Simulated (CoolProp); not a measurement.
A single-stage vapour-compression cycle with the fluid: evaporating at 298.15 K (dew point), condensing at 359.15 K (bubble point), superheat 0 K, subcooling 2 K, compressor efficiency 0.8, no pressure losses. The same conditions are run with several fluids, on thermodynamics alone (safety and materials aside).

Values from CoolProp's reference Helmholtz-energy equation of state of each fluid (1,2-dichloroethane: Thol 2015; R236FA: Pan 2012; hydrogen sulfide: Lemmon 2006; n-butane: Bücker 2006; CF3OCH3 (HFE-143m): Akasaka 2012; R21: Platzer 1990). The equations of Platzer and Polt are older, rougher fits.

**Question.** Rank 1,2-dichloroethane, R236FA, hydrogen sulfide, n-butane, CF3OCH3 (HFE-143m), R21 by cooling COP, highest first.

**Answer.** 1,2-dichloroethane (3.38), R21 (3.16), n-butane (2.71), hydrogen sulfide (2.41), R236FA (2.31), CF3OCH3 (HFE-143m) (2.20)

| fluid | pressure ratio | discharge temperature (K) | refrigerating effect (kJ/kg) | volumetric capacity (kJ/m³) |
|---|---|---|---|---|
| 1,2-dichloroethane | 10.4 | 394.0 | 276 | 116 |
| R236FA | 5.26 | 359.1 | 67.1 | 1230 |
| hydrogen sulfide | 3.50 | 428.2 | 259 | 8790 |
| n-butane | 4.73 | 359.2 | 205 | 1270 |
| CF3OCH3 (HFE-143m) | 4.37 | 365.9 | 80.9 | 2220 |
| R21 | 5.39 | 393.0 | 165 | 1320 |

The compression ends wet for: R236FA; n-butane.
